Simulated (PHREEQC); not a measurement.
Part of a PHREEQC output (ion-association model, phreeqc.dat) (species under 1e-09 mol/kgw left out):

```
Initial solution 1.

-----------------------------Solution composition------------------------------

	Elements           Molality       Moles

	K                 6.610e-01   6.610e-01
	P                 6.500e-01   6.500e-01
	Si                1.350e-07   1.350e-07

----------------------------Description of solution----------------------------

                                       pH  =   4.843      Charge balance
                                       pe  =   4.000
    Specific Conductance (µS/cm,  25°C)  = 47220
                        Density (g/cm³)  =   1.05545
                               Volume (L)  =   1.03167
                        Activity of water  =   0.978
                 Ionic strength (mol/kgw)  =   6.684e-01
                       Mass of water (kg)  =   1.000e+00
                 Total alkalinity (eq/kg)  =   1.100e-02
                       Temperature (°C)  =  25.00
                  Electrical balance (eq)  =  -3.911e-12
 Percent error, 100*(Cat-|An|)/(Cat+|An|)  =  -0.00
                               Iterations  =  10
                                  Total H  = 1.123014e+02
                                  Total O  = 5.810622e+01

----------------------------Distribution of species----------------------------

                                               Log       Log       Log    mole V
   Species          Molality    Activity  Molality  Activity     Gamma  cm³/mol

   H+              1.902e-05   1.436e-05    -4.721    -4.843    -0.122      0.00
   OH-             1.130e-09   6.890e-10    -8.947    -9.162    -0.215     -2.64
   H2O             5.551e+01   9.778e-01     1.744    -0.010     0.000     18.07
K             6.610e-01
   K+              6.588e-01   4.110e-01    -0.181    -0.386    -0.205      9.66
   KHPO4-          2.208e-03   1.492e-03    -2.656    -2.826    -0.170     39.61
P             6.500e-01
   H2PO4-          6.374e-01   4.308e-01    -0.196    -0.366    -0.170     34.71
   HPO4-2          9.592e-03   1.862e-03    -2.018    -2.730    -0.712      9.68
   KHPO4-          2.208e-03   1.492e-03    -2.656    -2.826    -0.170     39.61
   H3PO4           7.810e-04   9.110e-04    -3.107    -3.040     0.067     47.41
   PO4-3           3.767e-09   5.844e-11    -8.424   -10.233    -1.809    -17.23
Si            1.350e-07
   H4SiO4          1.350e-07   1.575e-07    -6.870    -6.803     0.067     52.08

------------------------------Saturation indices-------------------------------

  Phase               SI** log IAP   log K(298 K,   1 atm)

  Chalcedony       -3.23     -6.78   -3.55  SiO2
  H2(g)           -17.73    -20.84   -3.10  H2
  H2O(g)           -1.51     -0.01    1.50  H2O
  O2(g)           -47.84    -50.73   -2.89  O2
  Quartz           -2.80     -6.78   -3.98  SiO2
  SiO2(a)          -4.07     -6.78   -2.71  SiO2

**For a gas, SI = log10(fugacity). Fugacity = pressure * phi / 1 atm.
  For ideal gases, phi = 1.
```

Q: What share of the P does its main species hold, and what mean charge does dissolved P carry?

A: H2PO4- holds 98 % of the P; over all its species the charge per P is -1.01.

This is a speciation only: nothing precipitates in the calculation. Rows of some solids may be left out of the saturation table. The pe isn't typed and stays at its default of 4, so the indices of metals, sulfur and redox gases mean little.
